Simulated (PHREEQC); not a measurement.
PHREEQC input (ion-association model, phreeqc.dat):

```
SOLUTION 1
  temp 25
  units mmol/kgw
  pH 7 charge
  F 5.2
  K 3.6
  N(5) 2.9
  Na 2.9
END
```

Output (species under 1e-12 mol/kgw left out):

```
Initial solution 1.

-----------------------------Solution composition------------------------------

	Elements           Molality       Moles

	F                 5.200e-03   5.200e-03
	K                 3.600e-03   3.600e-03
	N(5)              2.900e-03   2.900e-03
	Na                2.900e-03   2.900e-03

----------------------------Description of solution----------------------------

                                       pH  =   3.604      Charge balance
                                       pe  =   4.000
    Specific Conductance (µS/cm,  25°C)  = 868
                        Density (g/cm³)  =   0.99740
                               Volume (L)  =   1.00309
                        Activity of water  =   1.000
                 Ionic strength (mol/kgw)  =   6.764e-03
                       Mass of water (kg)  =   1.000e+00
                 Total alkalinity (eq/kg)  =  -1.600e-03
                       Temperature (°C)  =  25.00
                  Electrical balance (eq)  =   9.224e-18
 Percent error, 100*(Cat-|An|)/(Cat+|An|)  =   0.00
                               Iterations  =   8
                                  Total H  = 1.110140e+02
                                  Total O  = 5.551492e+01

----------------------------Distribution of species----------------------------

                                               Log       Log       Log    mole V
   Species          Molality    Activity  Molality  Activity     Gamma  cm³/mol

   H+              2.690e-04   2.489e-04    -3.570    -3.604    -0.034      0.00
   OH-             4.441e-11   4.066e-11   -10.353   -10.391    -0.038     -4.05
   H2O             5.551e+01   9.997e-01     1.744    -0.000     0.000     18.07
F             5.200e-03
   F-              3.844e-03   3.520e-03    -2.415    -2.454    -0.038     -1.27
   HF              1.312e-03   1.314e-03    -2.882    -2.882     0.001     12.50
   HF2-            1.935e-05   1.774e-05    -4.713    -4.751    -0.038     22.11
   NaF             5.373e-06   5.381e-06    -5.270    -5.269     0.001      7.26
K             3.600e-03
   K+              3.600e-03   3.297e-03    -2.444    -2.482    -0.038      9.05
N(5)          2.900e-03
   NO3-            2.900e-03   2.652e-03    -2.538    -2.576    -0.039     29.54
Na            2.900e-03
   Na+             2.895e-03   2.657e-03    -2.538    -2.576    -0.037     -1.40
   NaF             5.373e-06   5.381e-06    -5.270    -5.269     0.001      7.26

------------------------------Saturation indices-------------------------------

  Phase               SI** log IAP   log K(298 K,   1 atm)

  H2(g)           -15.26    -18.36   -3.10  H2
  H2O(g)           -1.50     -0.00    1.50  H2O
  O2(g)           -52.77    -55.66   -2.89  O2

**For a gas, SI = log10(fugacity). Fugacity = pressure * phi / 1 atm.
  For ideal gases, phi = 1.
```

This is a speciation only: nothing precipitates in the calculation. Species that the database lacks are ignored. Rows of some solids may be left out of the saturation table. The pe isn't typed and stays at its default of 4, so the indices of metals, sulfur and redox gases mean little.
